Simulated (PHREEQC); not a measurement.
Part of a PHREEQC output (ion-association model, phreeqc.dat) (species under 1e-09 mol/kgw left out):

```
Initial solution 1.

-----------------------------Solution composition------------------------------

	Elements           Molality       Moles

	Ca                2.140e-02   2.140e-02
	Cl                1.462e-02   1.462e-02
	Cu(2)             1.675e-03   1.675e-03
	K                 7.012e-05   7.012e-05
	Mg                4.503e-04   4.503e-04
	Na                1.848e-02   1.848e-02
	S(6)              2.499e-02   2.499e-02

----------------------------Description of solution----------------------------

                                       pH  =   3.070
                                       pe  =   9.700
    Specific Conductance (µS/cm,  25°C)  = 5242
                        Density (g/cm³)  =   1.00105
                               Volume (L)  =   1.00327
                        Activity of water  =   0.999
                 Ionic strength (mol/kgw)  =   8.162e-02
                       Mass of water (kg)  =   1.000e+00
                 Total alkalinity (eq/kg)  =  -1.741e-03
                       Temperature (°C)  =  25.00
                  Electrical balance (eq)  =   2.749e-03
 Percent error, 100*(Cat-|An|)/(Cat+|An|)  =   2.78
                               Iterations  =   5
                                  Total H  = 1.110142e+02
                                  Total O  = 5.560616e+01

----------------------------Distribution of species----------------------------

                                               Log       Log       Log    mole V
   Species          Molality    Activity  Molality  Activity     Gamma  cm³/mol

   H+              1.021e-03   8.511e-04    -2.991    -3.070    -0.079      0.00
   H2O             5.551e+01   9.987e-01     1.744    -0.001     0.000     18.07
Ca            2.140e-02
   Ca+2            1.458e-02   6.032e-03    -1.836    -2.220    -0.383    -17.49
   CaSO4           6.772e-03   6.901e-03    -2.169    -2.161     0.008      7.50
   CaHSO4+         4.870e-05   3.861e-05    -4.312    -4.413    -0.101     (0)
Cl            1.462e-02
   Cl-             1.460e-02   1.140e-02    -1.836    -1.943    -0.107     18.31
   CuCl+           1.779e-05   1.394e-05    -4.750    -4.856    -0.106      0.91
   CuCl2           8.379e-08   8.538e-08    -7.077    -7.069     0.008     31.02
Cu(2)         1.675e-03
   Cu+2            1.072e-03   4.542e-04    -2.970    -3.343    -0.373    -26.00
   CuSO4           5.855e-04   5.966e-04    -3.232    -3.224     0.008     13.09
   CuCl+           1.779e-05   1.394e-05    -4.750    -4.856    -0.106      0.91
   CuCl2           8.379e-08   8.538e-08    -7.077    -7.069     0.008     31.02
   CuOH+           6.803e-09   5.330e-09    -8.167    -8.273    -0.106     (0)
K             7.012e-05
   K+              6.716e-05   5.232e-05    -4.173    -4.281    -0.108      9.22
   KSO4-           2.955e-06   2.365e-06    -5.529    -5.626    -0.097     34.34
Mg            4.503e-04
   Mg+2            2.756e-04   1.181e-04    -3.560    -3.928    -0.368    -21.19
   MgSO4           1.747e-04   1.780e-04    -3.758    -3.749     0.008      5.84
Na            1.848e-02
   Na+             1.790e-02   1.427e-02    -1.747    -1.846    -0.099     -1.13
   NaSO4-          5.746e-04   4.599e-04    -3.241    -3.337    -0.097     16.02
S(6)          2.499e-02
   SO4-2           1.616e-02   6.433e-03    -1.792    -2.192    -0.400     15.47
   CaSO4           6.772e-03   6.901e-03    -2.169    -2.161     0.008      7.50
   HSO4-           6.714e-04   5.323e-04    -3.173    -3.274    -0.101     40.51
   CuSO4           5.855e-04   5.966e-04    -3.232    -3.224     0.008     13.09
   NaSO4-          5.746e-04   4.599e-04    -3.241    -3.337    -0.097     16.02
   MgSO4           1.747e-04   1.780e-04    -3.758    -3.749     0.008      5.84
   CaHSO4+         4.870e-05   3.861e-05    -4.312    -4.413    -0.101     (0)
   KSO4-           2.955e-06   2.365e-06    -5.529    -5.626    -0.097     34.34

------------------------------Saturation indices-------------------------------

  Phase               SI** log IAP   log K(298 K,   1 atm)

  Gypsum            0.17     -4.41   -4.58  CaSO4:2H2O
  H2(g)           -25.59    -28.69   -3.10  H2
  H2O(g)           -1.50     -0.00    1.50  H2O
  Halite           -5.36     -3.79    1.57  NaCl
  O2(g)           -32.11    -35.00   -2.89  O2
  Sylvite          -7.12     -6.22    0.90  KCl

**For a gas, SI = log10(fugacity). Fugacity = pressure * phi / 1 atm.
  For ideal gases, phi = 1.
```

Question: What share of the Na does its main species hold, and what mean charge does dissolved Na carry?

Answer: Na+ holds 97 % of the Na; over all its species the charge per Na is 0.94.

Precipitation was switched off in this run. The solution is supersaturated, for example in Gypsum, so a real one may precipitate; this is no full list. Species that the database lacks are ignored. Rows of some solids may be left out of the saturation table.
